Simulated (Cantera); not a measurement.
Cantera with NASA thermochemical tables; ideal gases at 1 bar, condensed phases pure. Values are per mole of reaction as written; species without (g) are pure solids or liquids, kept so even where they would boil at 1 bar. NbO: taken at fixed stoichiometry.

H2O(g) + NbO → 2 OH(g) + Nb

| T (K) | ΔH° (kJ) | ΔS° (J/K) | ΔG° (kJ) | log10 K | condensed phases |
|---|---|---|---|---|---|
| 300 | 740.2 | 169.1 | 689.5 | -120.04 | NbO(s), Nb(s) |
| 1675 | [?] | [?] | [?] | [?] | NbO(s), Nb(s) |
| 1825 | 735.9 | 168.9 | 427.7 | -12.24 | NbO(s), Nb(s) |
| 1975 | [?] | [?] | [?] | [?] | NbO(s), Nb(s) |
| 2125 | 733.1 | 167.4 | 377.3 | -9.27 | NbO(s), Nb(s) |
| 2275 | [?] | [?] | [?] | [?] | NbO(l), Nb(s) |
| 2425 | [?] | [?] | [?] | [?] | NbO(l), Nb(s) |

### Question
Complete the blanks.

### Answer

- 1675, ΔH° (kJ): 737.2
- 1675, ΔS° (J/K): 169.6
- 1675, ΔG° (kJ): 453.1
- 1675, log10 K: -14.13
- 1975, ΔH° (kJ): 734.5
- 1975, ΔS° (J/K): 168.1
- 1975, ΔG° (kJ): 402.4
- 1975, log10 K: -10.64
- 2275, ΔH° (kJ): 646.3
- 2275, ΔS° (J/K): 128.2
- 2275, ΔG° (kJ): 354.7
- 2275, log10 K: -8.14
- 2425, ΔH° (kJ): 645.0
- 2425, ΔS° (J/K): 127.6
- 2425, ΔG° (kJ): 335.5
- 2425, log10 K: -7.23
